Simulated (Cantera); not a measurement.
Input: 1 mol Ti(NMe2)4, 0.63 mol N2, 13 mol H2, held at 1373.15 K and 128 Torr.

These are equilibrium values from Cantera (NASA tables, ideal gas, pure condensed phases), not measurements of a reactor. Candidate condensed phases: C, C6H6, C7H8, C8H18, Ti, TiC, TiN; 93 gas species. The feed counts by its element totals alone. TiN: taken at fixed stoichiometry. Rates play no part.

Base state: H2 0.921, N2 0.0785, CH4 0.000725, HCN 0.000107 (mole fractions); condensed: C(graphite) + TiN(s).

### Question
What changes in the equilibrium state with this change: temperature from 1373.15 K to 1748.15 K?

### Answer
```csv
species,before,after
H2,0.921,0.903
N2,0.0785,0.0945
HCN,0.000107,0.00138
H,7.77e-6,0.000527
C2H2 (acetylene),1.59e-6,0.000102
HNC,1.15e-6,4.65e-5
"C(graphite), mol",7.98,6.95
"TiN(s), mol",1.00,0
"TiC(s), mol",0,1.00
```
TiC: taken at fixed stoichiometry.

### Question
What changes in the equilibrium state with this change: temperature from 1373.15 K to 1823 K?

### Answer
```json
[
 {"species": "H2", "before": "0.921", "after": "0.903"},
 {"species": "N2", "before": "0.0785", "after": "0.0941"},
 {"species": "HCN", "before": "0.000107", "after": "0.00200"},
 {"species": "H", "before": "7.77e-6", "after": "0.000998"},
 {"species": "C2H2 (acetylene)", "before": "1.59e-6", "after": "0.000191"},
 {"species": "C(graphite), mol", "before": "7.98", "after": "6.93"},
 {"species": "TiN(s), mol", "before": "1.00", "after": "0"},
 {"species": "TiC(s), mol", "before": "0", "after": "1.00"}
]
```
TiC: taken at fixed stoichiometry.

### Question
What changes in the equilibrium state with this change: temperature from 1373.15 K to 1923.15 K?

### Answer
```tsv
species	before	after
H2	0.921	0.901
N2	0.0785	0.0935
HCN	0.000107	0.00312
H	7.77e-6	0.00217
C2H2 (acetylene)	1.59e-6	0.000407
HNC	1.15e-6	0.000153
CH4	0.000725	7.24e-5
C(graphite), mol	7.98	6.88
TiN(s), mol	1.00	0
TiC(s), mol	0	1.00
```
TiC: taken at fixed stoichiometry.
